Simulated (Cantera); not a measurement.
Cantera run:

```python
import numpy as np
import cantera as ct

gas_names = """
    F FO FO2 F2 F2O FS2F,fluorodisu O O2 O3 S SF SF2 SF3 SF4 SF5 SF6 SO SOF2 SO2 SO2F2 SO3 S2
    S2F2,thiothiony S2O S8
""".split()
cond_names = """
    S(cr1) S(cr2) S(L)
""".split()


def load(file, names, dense=False):
    # The tables refer to 1 bar. Condensed volumes are neglected.
    table = {s.name: s for s in ct.Species.list_from_file(file)}
    out = []
    for n in names:
        d = dict(table[n].input_data)
        d["thermo"] = dict(d["thermo"], **{"reference-pressure": 1e5})
        if dense:
            d["equation-of-state"] = {"model": "constant-volume", "density": "1e6 g/cm^3"}
        out.append(ct.Species.from_dict(d))
    return out


gas = ct.Solution(thermo="ideal-gas", species=load("nasa_gas.yaml", gas_names))
cond = {s.name: ct.Solution(thermo="fixed-stoichiometry", species=[s], name=s.name)
        for s in load("nasa_condensed.yaml", cond_names, dense=True)}
atoms = {
    'SF6': {'S': 1, 'F': 6},
    'SO2': {'S': 1, 'O': 2},
    'O2': {'O': 2},
}
top_T = {}  # K; cautious upper limits of use, not melting points


def equilibrate(T, P, feed):
    n = {}
    for name, mol in feed.items():
        for a, k in atoms[name].items():
            n[a] = n.get(a, 0.0) + k * mol
    gas.TPX = T, P, n
    mass = sum(n.values()) * gas.mean_molecular_weight
    gas.equilibrate("TP")
    valid = [c for c in cond.values() if c.min_temp <= T <= top_T.get(c.name, c.max_temp)]
    mix = ct.Mixture([(gas, mass / gas.mean_molecular_weight)] + [(c, 0.0) for c in valid])
    mix.T, mix.P = T, P
    mix.equilibrate("TP", solver="vcs", rtol=1e-11, max_steps=5000)
    return mix


results = []
T = 2475  # K
P = 1333.22  # Pa
for m in [0.51, 0.82, 1.1, 1.4, 1.8, 2.1, 2.4, 2.7, 3, 3.3, 3.6]:
    feed = {'SF6': 1, 'SO2': 0.015, 'O2': m}  # mol
    mix = equilibrate(T, P, feed)
    results.append((T, P, feed, dict(zip(mix.species_names, mix.species_moles))))

top = {s: max(r[3][s] / sum(r[3][g] for g in gas_names) for r in results) for s in gas_names}
cols = sorted((s for s in top if top[s] > 0.0001), key=lambda s: -top[s])[:7]
seen = [c for c in cond_names if any(r[3].get(c, 0) > 1e-12 for r in results)]
print("log10 of partial pressures in bar; condensed amounts in mol")
print(f"{'n(O2)':>10s}" + "".join(f"{s[:9]:>10s}" for s in cols + seen))
for T, P, feed, n in results:
    ng = sum(n[g] for g in gas_names)
    print(f"{feed['O2']:10.4g}" + "".join(f"{np.log10(max(n[s] / ng * P / 1e5, 1e-99)):10.3f}" for s in cols)
          + "".join(f"{n.get(c, 0):10.4g}" for c in seen))
```

Result:

```
log10 of partial pressures in bar; condensed amounts in mol
     n(O2)         F        O2       SO2        SO         O         S        SF
      0.51    -1.944    -4.968    -3.249    -3.083    -4.377    -3.511    -3.970
      0.82    -1.949    -4.148    -2.949    -3.193    -3.967    -4.031    -4.495
       1.1    -1.961    -3.514    -2.847    -3.407    -3.650    -4.562    -5.038
       1.4    -1.978    -3.162    -2.827    -3.564    -3.474    -4.894    -5.388
       1.8    -2.001    -2.914    -2.831    -3.692    -3.350    -5.147    -5.663
       2.1    -2.018    -2.796    -2.841    -3.760    -3.291    -5.274    -5.808
       2.4    -2.034    -2.708    -2.852    -3.816    -3.247    -5.373    -5.923
       2.7    -2.050    -2.639    -2.864    -3.862    -3.213    -5.455    -6.020
         3    -2.065    -2.583    -2.877    -3.903    -3.185    -5.523    -6.104
       3.3    -2.080    -2.536    -2.889    -3.939    -3.161    -5.583    -6.178
       3.6    -2.094    -2.497    -2.902    -3.971    -3.141    -5.635    -6.244
```

Equilibrium computed with Cantera from the NASA thermochemical tables; the gas is ideal and each condensed phase is pure. The tables' values for SOF2 are old estimates; treat these amounts as uncertain.
